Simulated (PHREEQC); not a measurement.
Part of a PHREEQC output (ion-association model, phreeqc.dat) (species under 1e-09 mol/kgw left out):

```
Initial solution 1.

-----------------------------Solution composition------------------------------

	Elements           Molality       Moles

	C(4)              5.947e-02   5.947e-02  Equilibrium with CO2(g)
	K                 7.400e-02   7.400e-02
	Si                1.800e-03   1.800e-03

----------------------------Description of solution----------------------------

                                       pH  =   9.692      Charge balance
                                       pe  =   4.000
    Specific Conductance (µS/cm,   9°C)  = 5162
                        Density (g/cm³)  =   1.00473
                               Volume (L)  =   1.00194
                        Activity of water  =   0.998
                 Ionic strength (mol/kgw)  =   8.792e-02
                       Mass of water (kg)  =   1.000e+00
                 Total alkalinity (eq/kg)  =   7.400e-02
                       Total CO2 (mol/kg)  =   5.947e-02
                       Temperature (°C)  =   9.30
                  Electrical balance (eq)  =  -4.319e-13
 Percent error, 100*(Cat-|An|)/(Cat+|An|)  =  -0.00
                               Iterations  =   8
                                  Total H  = 1.110646e+02
                                  Total O  = 5.569182e+01

----------------------------Distribution of species----------------------------

                                               Log       Log       Log    mole V
   Species          Molality    Activity  Molality  Activity     Gamma  cm³/mol

   OH-             1.747e-05   1.355e-05    -4.758    -4.868    -0.110     -4.77
   H2O             5.551e+01   9.977e-01     1.744    -0.001     0.000     18.02
C(4)          5.947e-02
   HCO3-           4.552e-02   3.642e-02    -1.342    -1.439    -0.097     23.51
   CO3-2           1.392e-02   5.704e-03    -1.856    -2.244    -0.388     -6.53
   CO2             2.149e-05   2.193e-05    -4.668    -4.659     0.009     33.62
K             7.400e-02
   K+              7.400e-02   5.759e-02    -1.131    -1.240    -0.109      8.56
Si            1.800e-03
   H4SiO4          1.188e-03   1.212e-03    -2.925    -2.916     0.009     53.76
   H3SiO4-         6.119e-04   4.790e-04    -3.213    -3.320    -0.106     27.56
   H2SiO4-2        1.272e-07   5.209e-08    -6.896    -7.283    -0.388     (0)

------------------------------Saturation indices-------------------------------

  Phase               SI** log IAP   log K(282 K,   1 atm)

  Chalcedony        0.83     -2.91   -3.74  SiO2
  CO2(g)           -3.40     -4.66   -1.26  CO2	 Pressure   0.0 atm, phi 1.000
  H2(g)           -27.41    -30.46   -3.05  H2
  H2O(g)           -1.93     -0.00    1.93  H2O
  O2(g)           -34.05    -36.81   -2.76  O2
  Quartz            1.31     -2.91   -4.22  SiO2
  SiO2(a)          -0.07     -2.91   -2.85  SiO2

**For a gas, SI = log10(fugacity). Fugacity = pressure * phi / 1 atm.
  For ideal gases, phi = 1.
```

**Question.** What share of the C does its main species hold, and what mean charge does dissolved C carry?

**Answer.** HCO3- holds 77 % of the C; over all its species the charge per C is -1.23.

No solid was allowed to form. The solution is supersaturated, for example in Quartz (slow to form), Chalcedony (slow to form), so a real one may precipitate; this is no full list. Away from 25 °C the constants follow the database's enthalpies or fits; those with neither stay at their 25 °C values. Rows of some solids may be left out of the saturation table. The pe isn't typed and stays at its default of 4, so the indices of metals, sulfur and redox gases mean little. Solids whose constants lack an enthalpy keep their 25 °C log K in the table.
